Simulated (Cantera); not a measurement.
## Reactions in the system N-Nb-O

Cantera with NASA thermochemical tables; ideal gases at 1 bar, condensed phases pure. Values are per mole of reaction as written; species without (g) are pure solids or liquids, kept so even where they would boil at 1 bar. NbO: taken at fixed stoichiometry.

10 NO₂(g) + 6 Nb → 5 N₂O(g) + 3 Nb₂O₅

```tsv
T (K)	ΔH° (kJ)	ΔS° (J/K)	ΔG° (kJ)	log10 K
775	-5586.3	-1018.0	-4797.3	323.33
825	-5581.1	-1011.5	-4746.6	300.52
875	-5575.8	-1005.2	-4696.2	280.34
925	-5570.5	-999.4	-4646.1	262.36
975	-5565.2	-993.8	-4596.2	246.23
1025	-5560.0	-988.6	-4546.7	231.70
1075	-5554.7	-983.6	-4497.4	218.53
1125	-5549.5	-978.8	-4448.3	206.53
```

N₂O(g) + Nb → N₂(g) + NbO

```json
[
 {"T (K)": "775", "ΔH° (kJ)": "-499.6", "ΔS° (J/K)": "-15.0", "ΔG° (kJ)": "-487.9", "log10 K": "32.89"},
 {"T (K)": "825", "ΔH° (kJ)": "-499.5", "ΔS° (J/K)": "-14.9", "ΔG° (kJ)": "-487.2", "log10 K": "30.85"},
 {"T (K)": "875", "ΔH° (kJ)": "-499.5", "ΔS° (J/K)": "-14.9", "ΔG° (kJ)": "-486.4", "log10 K": "29.04"},
 {"T (K)": "925", "ΔH° (kJ)": "-499.4", "ΔS° (J/K)": "-14.8", "ΔG° (kJ)": "-485.7", "log10 K": "27.43"},
 {"T (K)": "975", "ΔH° (kJ)": "-499.4", "ΔS° (J/K)": "-14.8", "ΔG° (kJ)": "-485.0", "log10 K": "25.98"},
 {"T (K)": "1025", "ΔH° (kJ)": "-499.3", "ΔS° (J/K)": "-14.7", "ΔG° (kJ)": "-484.2", "log10 K": "24.68"},
 {"T (K)": "1075", "ΔH° (kJ)": "-499.3", "ΔS° (J/K)": "-14.7", "ΔG° (kJ)": "-483.5", "log10 K": "23.49"},
 {"T (K)": "1125", "ΔH° (kJ)": "-499.2", "ΔS° (J/K)": "-14.6", "ΔG° (kJ)": "-482.7", "log10 K": "22.41"}
]
```
